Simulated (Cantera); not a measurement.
What does this Cantera script print?

```python
import numpy as np
import cantera as ct

gas = ct.Solution("gri30.yaml")
gas.TPX = 775, 190000, {'C2H4': 1, 'O2': 6, 'N2': 22.6, 'H2': 0.12}
inlet = ct.Reservoir(gas, clone=True)
gas.equilibrate("HP")  # start burning
reactor = ct.IdealGasConstPressureReactor(gas, energy="on", clone=False)
exhaust = ct.Reservoir(gas, clone=True)
tau = [0.17, 0.073, 0.031, 0.013, 0.0057, 0.0024, 0.001, 0.00044, 0.00019, 8.1e-05][0]
for a, b in ((inlet, reactor), (reactor, exhaust)):
    ct.MassFlowController(a, b, mdot=lambda t: reactor.mass / tau)
net = ct.ReactorNet([reactor])
show = ['C2H4', 'O2', 'C2H6', 'H2O2', 'CO2', 'OH', 'CO']

rows = []
print(f"{'tau/s':>10s}{'T/K':>9s}" + "".join(f"{s:>11s}" for s in show))
for tau in [0.17, 0.073, 0.031, 0.013, 0.0057, 0.0024, 0.001, 0.00044, 0.00019, 8.1e-05]:
    net.initial_time = 0.0
    net.advance(30 * tau)
    before = gas.X
    net.advance(40 * tau)
    drift = np.max(np.abs(gas.X - before) / (gas.X + 1e-9))
    rows.append([gas.T, *gas[show].X, drift])
    print(f"{tau:10.3e}{gas.T:9.1f}" + "".join(f"{x:11.3e}" for x in gas[show].X))
```

It prints:

```
     tau/s      T/K       C2H4         O2       C2H6       H2O2        CO2         OH         CO
 1.700e-01   2003.2  1.102e-06  9.860e-02  8.128e-14  6.190e-08  6.706e-02  1.407e-03  3.238e-04
 7.300e-02   2001.4  2.214e-06  9.868e-02  2.862e-13  6.729e-08  6.692e-02  1.582e-03  4.494e-04
 3.100e-02   1997.3  4.140e-06  9.872e-02  9.888e-13  7.859e-08  6.664e-02  1.887e-03  6.968e-04
 1.300e-02   1989.7  7.276e-06  9.875e-02  3.176e-12  9.946e-08  6.613e-02  2.349e-03  1.157e-03
 5.700e-03   1977.9  1.194e-05  9.884e-02  8.872e-12  1.308e-07  6.531e-02  2.926e-03  1.904e-03
 2.400e-03   1958.3  1.979e-05  9.905e-02  2.493e-11  1.790e-07  6.390e-02  3.646e-03  3.189e-03
 1.000e-03   1928.0  3.334e-05  9.952e-02  7.223e-11  2.493e-07  6.163e-02  4.422e-03  5.257e-03
 4.400e-04   1886.7  5.638e-05  1.004e-01  2.156e-10  3.445e-07  5.841e-02  5.074e-03  8.193e-03
 1.900e-04   1828.7  1.038e-04  1.022e-01  8.046e-10  4.910e-07  5.349e-02  5.491e-03  1.266e-02
 8.100e-05   1750.0  2.220e-04  1.058e-01  4.393e-09  7.391e-07  4.574e-02  5.441e-03  1.964e-02
```

Cantera simulation using GRI-Mech 3.0 (53 species, 325 reactions); the numbers are that mechanism's predictions, not measurements. GRI-Mech 3.0 was tuned for natural gas; its chemistry of ethylene as a main component is partial and can be far from experiment.
